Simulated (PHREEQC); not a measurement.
PHREEQC input (Pitzer model, pitzer.dat):

```
SOLUTION 1
  temp 35
  units mmol/kgw
  pH 3.9
  Na 67.4
  K 0.0532
  Ca 4.69
  Mg 10.6
  Cl 23.6 charge
  S(6) 48.4
  Li 0.967
  Sr 0.305
  Ba 0.02
END
```

Output (species under 1e-12 mol/kgw left out):

```
Initial solution 1.

-----------------------------Solution composition------------------------------

	Elements           Molality       Moles

	Ba                2.000e-05   2.000e-05
	Ca                4.690e-03   4.690e-03
	Cl                3.291e-03   3.291e-03  Charge balance
	K                 5.320e-05   5.320e-05
	Li                9.670e-04   9.670e-04
	Mg                1.060e-02   1.060e-02
	Na                6.740e-02   6.740e-02
	S(6)              4.840e-02   4.840e-02
	Sr                3.050e-04   3.050e-04

----------------------------Description of solution----------------------------

                                       pH  =   3.900
                                       pe  =   4.000
    Specific Conductance (µS/cm,  35°C)  = 11181
                        Density (g/cm³)  =   1.00024
                               Volume (L)  =   1.00655
                        Activity of water  =   0.998
                 Ionic strength (mol/kgw)  =   1.636e-01
                       Mass of water (kg)  =   1.000e+00
                 Total alkalinity (eq/kg)  =  -4.405e-04
                       Temperature (°C)  =  35.00
                  Electrical balance (eq)  =  -3.683e-12
 Percent error, 100*(Cat-|An|)/(Cat+|An|)  =  -0.00
                               Iterations  =  11
                         Gamma iterations  =   3
                      Osmotic coefficient  =   0.78243
                         Density of water  =   0.99403
                                  Total H  = 1.110129e+02
                                  Total O  = 5.569982e+01

----------------------------Distribution of species----------------------------

                                                    MacInnes  MacInnes
                                MacInnes       Log       Log       Log    mole V
   Species          Molality    Activity  Molality  Activity     Gamma  cm³/mol

   H+              1.801e-04   1.259e-04    -3.745    -3.900    -0.155      0.00
   OH-             2.396e-10   1.658e-10    -9.620    -9.780    -0.160     -3.28
   H2O             5.551e+01   9.981e-01     1.744    -0.001     0.000     18.12
Ba            2.000e-05
   Ba+2            2.000e-05   4.585e-06    -4.699    -5.339    -0.640    -11.28
Ca            4.690e-03
   Ca+2            4.690e-03   8.361e-04    -2.329    -3.078    -0.749    -17.16
Cl            3.291e-03
   Cl-             3.291e-03   2.402e-03    -2.483    -2.619    -0.137     18.63
K             5.320e-05
   K+              5.320e-05   3.866e-05    -4.274    -4.413    -0.139      9.60
Li            9.670e-04
   Li+             9.670e-04   7.293e-04    -3.015    -3.137    -0.122     -1.29
Mg            1.060e-02
   Mg+2            1.060e-02   2.381e-03    -1.975    -2.623    -0.649    -21.29
   MgOH+           9.826e-11   6.818e-11   -10.008   -10.166    -0.159     (0)
Na            6.740e-02
   Na+             6.740e-02   4.970e-02    -1.171    -1.304    -0.132     -0.55
S(6)          4.840e-02
   SO4-2           4.814e-02   1.204e-02    -1.317    -1.919    -0.602     17.12
   HSO4-           2.604e-04   1.916e-04    -3.584    -3.718    -0.133     41.18
Sr            3.050e-04
   Sr+2            3.050e-04   5.673e-05    -3.516    -4.246    -0.730    -17.15

------------------------------Saturation indices-------------------------------

  Phase               SI** log IAP   log K(308 K,   1 atm)

  Arcanite         -8.98    -10.74   -1.76  K2SO4
  Barite            2.50     -7.26   -9.75  BaSO4
  Bischofite      -12.34     -7.87    4.47  MgCl2:6H2O
  Brucite         -11.42    -22.18  -10.76  Mg(OH)2
  Carnallite      -19.35    -14.90    4.45  KMgCl3:6H2O
  Celestite         0.55     -6.17   -6.71  SrSO4
  Epsomite         -2.77     -4.55   -1.78  MgSO4:7H2O
  Glaserite       -14.72    -18.38   -3.66  NaK3(SO4)2
  Glauberite       -4.07     -9.52   -5.45  Na2Ca(SO4)2
  Goergeyite       -6.78    -35.73  -28.95  K2Ca5(SO4)6H2O
  Gypsum           -0.38     -5.00   -4.62  CaSO4:2H2O
  H2O(g)           -1.26     -0.00    1.26  H2O
  Halite           -5.52     -3.92    1.60  NaCl
  Hexahydrite      -2.95     -4.55   -1.60  MgSO4:6H2O
  Kainite         -11.38    -11.58   -0.19  KMgClSO4:3H2O
  Kieserite        -4.09     -4.54   -0.45  MgSO4:H2O
  Leonhardite      -3.66     -4.55   -0.89  MgSO4:4H2O
  Leonite         -11.31    -15.29   -3.98  K2Mg(SO4)2:4H2O
  MgCl2_2H2O      -21.61     -7.86   13.75  MgCl2:2H2O
  MgCl2_4H2O      -14.64     -7.87    6.78  MgCl2:4H2O
  Mirabilite       -3.69     -4.53   -0.84  Na2SO4:10H2O
  Misenite        -61.33    -72.14  -10.81  K8H6(SO4)7
  Pentahydrite     -3.26     -4.55   -1.28  MgSO4:5H2O
  Polyhalite      -11.54    -25.28  -13.74  K2MgCa2(SO4)4:2H2O
  Portlandite     -17.45    -22.64   -5.19  Ca(OH)2
  Schoenite       -10.96    -15.29   -4.33  K2Mg(SO4)2:6H2O
  Sylvite          -8.03     -7.03    1.00  KCl
  Syngenite        -9.13    -15.74   -6.62  K2Ca(SO4)2:H2O
  Thenardite       -4.18     -4.53   -0.35  Na2SO4

**For a gas, SI = log10(fugacity). Fugacity = pressure * phi / 1 atm.
  For ideal gases, phi = 1.
```

This is a speciation only: nothing precipitates in the calculation. Saturation is exceeded, for instance for Barite, Celestite; the values hold only as long as no solid forms. Rows of some solids may be left out of the saturation table. The pe isn't typed and stays at its default of 4, so the indices of metals, sulfur and redox gases mean little. Solids whose constants lack an enthalpy keep their 25 °C log K in the table.
